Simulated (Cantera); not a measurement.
What does this Cantera script print?

```python
import numpy as np
import cantera as ct

gas_names = [...]  # 139 gases of nasa_gas.yaml made of C, H, N, O, Ti
cond_names = """
    C(gr) C6H6(L) C7H8(L) C8H18(L),n-octa H2O(s) H2O(L) Ti(a) Ti(b) Ti(L) TiC(s) TiC(L) TiN(s) TiN(L)
    TiO(a) TiO(b) TiO(L) TiO2(ru) TiO2(L) Ti2O3(a) Ti2O3(b) Ti2O3(L) Ti3O5(a) Ti3O5(b) Ti3O5(L) Ti4O7(s)
    Ti4O7(L)
""".split()


# ... load() reads the species with a 1 bar reference pressure and builds the phases ...
atoms = {
    'Ti': {'Ti': 1},
    'CH4': {'C': 1, 'H': 4},
    'N2': {'N': 2},
    'O2': {'O': 2},
}
top_T = {'C(gr)': 4500}  # K; cautious upper limits of use, not melting points


# ... equilibrate(T, P, feed) seeds the gas with the atoms and calls Mixture.equilibrate('TP', solver="vcs", rtol=1e-11, max_steps=5000) ...
results = []
P = 3400  # Pa
for T in [1000, 1100, 1200, 1300, 1400, 1500, 1600, 1700, 1800, 1900, 2000]:
    for m in [0.16, 0.23, 0.33, 0.47, 0.69, 1, 1.4, 2.1]:
        feed = {'Ti': 1, 'CH4': 0.25, 'N2': 260, 'O2': m}  # mol
        mix = equilibrate(T, P, feed)
        results.append((T, P, feed, dict(zip(mix.species_names, mix.species_moles))))

for T, P, feed, n in results:
    print(f"{T:7g} {feed['O2']:10.4g}  " + (" + ".join(c for c in cond_names if n.get(c, 0) > 1e-12) or "gas only"))
```

Output:

```
   1000       0.16  TiN(s) + TiO2(ru)
   1000       0.23  TiN(s) + TiO2(ru)
   1000       0.33  TiN(s) + TiO2(ru)
   1000       0.47  TiN(s) + TiO2(ru)
   1000       0.69  TiN(s) + TiO2(ru)
   1000          1  TiN(s) + TiO2(ru)
   1000        1.4  TiO2(ru)
   1000        2.1  TiO2(ru)
   1100       0.16  TiN(s) + Ti4O7(s)
   1100       0.23  TiN(s) + Ti4O7(s)
   1100       0.33  TiN(s) + Ti4O7(s)
   1100       0.47  TiN(s) + Ti4O7(s)
   1100       0.69  TiN(s) + Ti4O7(s)
   1100          1  TiN(s) + Ti4O7(s)
   1100        1.4  TiO2(ru)
   1100        2.1  TiO2(ru)
   1200       0.16  TiN(s) + Ti4O7(s)
   1200       0.23  TiN(s) + Ti4O7(s)
   1200       0.33  TiN(s) + Ti4O7(s)
   1200       0.47  TiN(s) + Ti4O7(s)
   1200       0.69  TiN(s) + Ti4O7(s)
   1200          1  TiN(s) + Ti4O7(s)
   1200        1.4  TiO2(ru)
   1200        2.1  TiO2(ru)
   1300       0.16  TiN(s) + Ti3O5(b)
   1300       0.23  TiN(s) + Ti3O5(b)
   1300       0.33  TiN(s) + Ti3O5(b)
   1300       0.47  TiN(s) + Ti3O5(b)
   1300       0.69  TiN(s) + Ti3O5(b)
   1300          1  Ti3O5(b) + Ti4O7(s)
   1300        1.4  TiO2(ru)
   1300        2.1  TiO2(ru)
   1400       0.16  TiN(s) + Ti3O5(b)
   1400       0.23  TiN(s) + Ti3O5(b)
   1400       0.33  TiN(s) + Ti3O5(b)
   1400       0.47  TiN(s) + Ti3O5(b)
   1400       0.69  TiN(s) + Ti3O5(b)
   1400          1  Ti3O5(b) + Ti4O7(s)
   1400        1.4  TiO2(ru)
   1400        2.1  TiO2(ru)
   1500       0.16  TiN(s) + Ti3O5(b)
   1500       0.23  TiN(s) + Ti3O5(b)
   1500       0.33  TiN(s) + Ti3O5(b)
   1500       0.47  TiN(s) + Ti3O5(b)
   1500       0.69  TiN(s) + Ti3O5(b)
   1500          1  Ti3O5(b) + Ti4O7(s)
   1500        1.4  TiO2(ru)
   1500        2.1  TiO2(ru)
   1600       0.16  TiN(s) + Ti3O5(b)
   1600       0.23  TiN(s) + Ti3O5(b)
   1600       0.33  TiN(s) + Ti3O5(b)
   1600       0.47  TiN(s) + Ti3O5(b)
   1600       0.69  TiN(s) + Ti3O5(b)
   1600          1  Ti3O5(b) + Ti4O7(s)
   1600        1.4  TiO2(ru)
   1600        2.1  TiO2(ru)
   1700       0.16  TiN(s) + Ti2O3(b)
   1700       0.23  TiN(s) + Ti2O3(b)
   1700       0.33  TiN(s) + Ti2O3(b)
   1700       0.47  TiN(s) + Ti2O3(b)
   1700       0.69  TiN(s) + Ti2O3(b)
   1700          1  Ti3O5(b) + Ti4O7(s)
   1700        1.4  TiO2(ru)
   1700        2.1  TiO2(ru)
   1800       0.16  TiN(s) + Ti2O3(b)
   1800       0.23  TiN(s) + Ti2O3(b)
   1800       0.33  TiN(s) + Ti2O3(b)
   1800       0.47  TiN(s) + Ti2O3(b)
   1800       0.69  TiN(s) + Ti2O3(b)
   1800          1  Ti3O5(b) + Ti4O7(s)
   1800        1.4  TiO2(ru)
   1800        2.1  TiO2(ru)
   1900       0.16  TiN(s) + Ti2O3(b)
   1900       0.23  TiN(s) + Ti2O3(b)
   1900       0.33  TiN(s) + Ti2O3(b)
   1900       0.47  TiN(s) + Ti2O3(b)
   1900       0.69  TiN(s) + Ti2O3(b)
   1900          1  Ti3O5(b) + Ti4O7(s)
   1900        1.4  TiO2(ru)
   1900        2.1  TiO2(ru)
   2000       0.16  TiN(s) + Ti2O3(b)
   2000       0.23  TiN(s) + Ti2O3(b)
   2000       0.33  TiN(s) + Ti2O3(b)
   2000       0.47  TiN(s) + Ti2O3(b)
   2000       0.69  TiN(s) + Ti2O3(b)
   2000          1  Ti3O5(b) + Ti4O7(L)
   2000        1.4  TiO2(ru)
   2000        2.1  TiO2(ru)
```

Equilibrium computed with Cantera from the NASA thermochemical tables; the gas is ideal and each condensed phase is pure. Mutual solubility and eutectic melting of coexisting phases are not modelled. TiN: taken at fixed stoichiometry. Condensed phases not in the tables: Magnéli phases beyond Ti4O7.
